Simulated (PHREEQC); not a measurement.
KI is added in steps, without added water, to 1 kg of water holding 0.027 mol CdSO4 and 0.023 mol H2SO4, at 25 °C. O2 is buffered at 0.21 atm. CO2 from the air is kept out. Solids allowed: Cd(OH)2. Others were left out.

Base run: PHREEQC, ion-association model, wateq4f.dat. Each further column changes one thing. The table gives pH.

```csv
KI added (mol),base,H2SO4 from 0.023 to 0.0253 mol/kgw,temperature from 25 to 50 °C,CdSO4 left out,no solid may form
0,1.64,1.60,1.72,1.56,1.64
0.009375,1.65,1.61,1.73,1.56,1.65
0.01562,1.66,1.62,1.73,1.56,1.66
0.025,1.66,1.62,1.74,1.56,1.66
0.03438,1.66,1.62,1.74,1.56,1.66
0.04063,1.67,1.63,1.74,1.56,1.67
0.05,1.67,1.63,1.75,1.56,1.67
```

 Away from 25 °C the constants follow the database's enthalpies or fits; those with neither stay at their 25 °C values.
